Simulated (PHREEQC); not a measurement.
Part of a PHREEQC output (ion-association model, wateq4f.dat) (species under 1e-09 mol/kgw left out):

```
Initial solution 1.

-----------------------------Solution composition------------------------------

	Elements           Molality       Moles

	Cl                2.301e-03   2.301e-03
	Mn(2)             5.700e-07   5.700e-07
	Na                3.420e-03   3.420e-03
	S(-2)             5.600e-04   5.600e-04

----------------------------Description of solution----------------------------

                                       pH  =  10.716      Charge balance
                                       pe  =   4.000
                        Activity of water  =   1.000
                 Ionic strength (mol/kgw)  =   3.425e-03
                       Mass of water (kg)  =   1.000e+00
                 Total alkalinity (eq/kg)  =   1.120e-03
                       Temperature (°C)  =  25.00
                  Electrical balance (eq)  =  -1.018e-18
 Percent error, 100*(Cat-|An|)/(Cat+|An|)  =  -0.00
                               Iterations  =  10
                                  Total H  = 1.110135e+02
                                  Total O  = 5.550677e+01

----------------------------Distribution of species----------------------------

                                               Log       Log       Log    mole V
   Species          Molality    Activity  Molality  Activity     Gamma  cm³/mol

   OH-             5.556e-04   5.209e-04    -3.255    -3.283    -0.028     (0)
   H2O             5.551e+01   9.999e-01     1.744    -0.000     0.000     18.07
Cl            2.301e-03
   Cl-             2.301e-03   2.158e-03    -2.638    -2.666    -0.028     (0)
   MnCl+           1.965e-09   1.845e-09    -8.707    -8.734    -0.027     (0)
Mn(2)         5.700e-07
   MnOH+           2.989e-07   2.808e-07    -6.524    -6.552    -0.027     (0)
   Mn+2            2.686e-07   2.099e-07    -6.571    -6.678    -0.107     (0)
   MnCl+           1.965e-09   1.845e-09    -8.707    -8.734    -0.027     (0)
Na            3.420e-03
   Na+             3.420e-03   3.210e-03    -2.466    -2.493    -0.027     (0)
S(-2)         5.600e-04
   HS-             5.557e-04   5.210e-04    -3.255    -3.283    -0.028     (0)
   S-2             4.209e-06   3.275e-06    -5.376    -5.485    -0.109     (0)
   H2S             8.747e-08   8.754e-08    -7.058    -7.058     0.000     (0)

------------------------------Saturation indices-------------------------------

  Phase               SI** log IAP   log K(298 K,   1 atm)

  Birnessite        0.59     44.19   43.60  MnO2
  H2(g)           -29.43    -32.58   -3.15  H2
  H2O(g)           -1.51     -0.00    1.51  H2O
  H2S(g)           -6.06     -7.06   -1.00  H2S
  Halite           -6.74     -5.16    1.58  NaCl
  Hausmannite      12.67     73.70   61.03  Mn3O4
  Manganite         4.13     29.47   25.34  MnOOH
  MnCl2:4H2O      -14.72    -12.01    2.71  MnCl2:4H2O
  MnS(Green)       -3.04      0.76    3.80  MnS
  Nsutite           1.62     44.19   42.56  MnO2
  O2(g)           -24.32    -27.21   -2.89  O2
  Pyrochroite      -0.45     14.75   15.20  Mn(OH)2
  Pyrolusite        2.81     44.19   41.38  MnO2
  Sulfur           17.54      2.52  -15.03  S

**For a gas, SI = log10(fugacity). Fugacity = pressure * phi / 1 atm.
  For ideal gases, phi = 1.
```

**Question.** What share of the Mn does its main species hold, and what mean charge does dissolved Mn carry?

**Answer.** MnOH+ holds 52 % of the Mn; over all its species the charge per Mn is 1.47.

No solid was allowed to form. The polysulfide entries of wateq4f.dat were taken out for this run. Rows of some solids may be left out of the saturation table. The pe isn't typed and stays at its default of 4, so the indices of metals, sulfur and redox gases mean little.
